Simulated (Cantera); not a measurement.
Input (Python, Cantera) and output of one run.

```python
import numpy as np
import cantera as ct

gas_names = """
    CCL4 CL2 TiCL4 CL TiCL3
""".split()
cond_names = """
    TiCL4(L) C(gr) TiCL3(s) TiC(s) TiC(L) TiCL2(s)
""".split()


# ... load() reads the species with a 1 bar reference pressure and builds the phases ...
species = {s.name: s for s in load("nasa_gas.yaml", gas_names) + load("nasa_condensed.yaml", cond_names)}
# Each term lists the table entries of one substance; the one whose range holds T is used.
reactions = {
    '4 TiCl4 + C = 4 TiCl3 + CCl4(g)':
        [(-4, ['TiCL4(L)']), (-1, ['C(gr)']), (4, ['TiCL3(s)']), (1, ['CCL4'])],
    'TiC + 2 Cl2(g) = TiCl4 + C':
        [(-1, ['TiC(s)', 'TiC(L)']), (-2, ['CL2']), (1, ['TiCL4(L)']), (1, ['C(gr)'])],
    'TiC + 3 TiCl4(g) = CCl4(g) + 4 TiCl2':
        [(-1, ['TiC(s)', 'TiC(L)']), (-3, ['TiCL4']), (1, ['CCL4']), (4, ['TiCL2(s)'])],
    '3 Cl(g) + TiC = C + TiCl3(g)':
        [(-3, ['CL']), (-1, ['TiC(s)', 'TiC(L)']), (1, ['C(gr)']), (1, ['TiCL3'])],
}


def pick(names, T):
    return next(species[n] for n in names if species[n].thermo.min_temp <= T <= species[n].thermo.max_temp)


results = []
for label, terms in reactions.items():
    print(label)
    print("     T/K   dH/kJ  dS/(J/K)   dG/kJ   log10 K")
    for T in [400, 425, 450, 475, 500]:
        used = [(nu, pick(names, T)) for nu, names in terms]
        dH = sum(nu * s.thermo.h(T) for nu, s in used) / 1e6
        dS = sum(nu * s.thermo.s(T) for nu, s in used) / 1e3
        dG = dH - T * dS / 1e3
        logK = -dG * 1e6 / (ct.gas_constant * T * np.log(10))
        results.append((label, T, dH, dS, dG, logK, [s.name for _, s in used]))
        print(f"{T:8g} {dH:8.1f} {dS:8.1f} {dG:8.1f} {logK:8.2f}")
```

Output:

```
4 TiCl4 + C = 4 TiCl3 + CCl4(g)
     T/K   dH/kJ  dS/(J/K)   dG/kJ   log10 K
     400    222.4   -179.5    294.2   -38.42
     425    219.7   -186.1    298.8   -36.72
     450    217.0   -192.3    303.5   -35.23
     475    214.4   -198.0    308.4   -33.91
     500    211.8   -203.3    313.4   -32.74
TiC + 2 Cl2(g) = TiCl4 + C
     T/K   dH/kJ  dS/(J/K)   dG/kJ   log10 K
     400   -615.1   -197.8   -536.0    69.99
     425   -613.9   -195.0   -531.1    65.27
     450   -612.8   -192.4   -526.2    61.08
     475   -611.7   -190.0   -521.4    57.34
     500   -610.5   -187.7   -516.7    53.98
TiC + 3 TiCl4(g) = CCl4(g) + 4 TiCl2
     T/K   dH/kJ  dS/(J/K)   dG/kJ   log10 K
     400    320.2   -417.1    487.0   -63.60
     425    321.3   -414.4    497.4   -61.14
     450    322.4   -411.9    507.8   -58.94
     475    323.6   -409.4    518.0   -56.97
     500    324.7   -407.0    528.2   -55.18
3 Cl(g) + TiC = C + TiCl3(g)
     T/K   dH/kJ  dS/(J/K)   dG/kJ   log10 K
     400   -720.9   -202.4   -640.0    83.57
     425   -721.4   -203.5   -634.9    78.03
     450   -721.8   -204.5   -629.8    73.10
     475   -722.2   -205.4   -624.7    68.69
     500   -722.7   -206.3   -619.5    64.72
```

Cantera with NASA thermochemical tables; ideal gases at 1 bar, condensed phases pure. TiC: taken at fixed stoichiometry. Condensed species are held in their standard states even where they would react or evaporate.
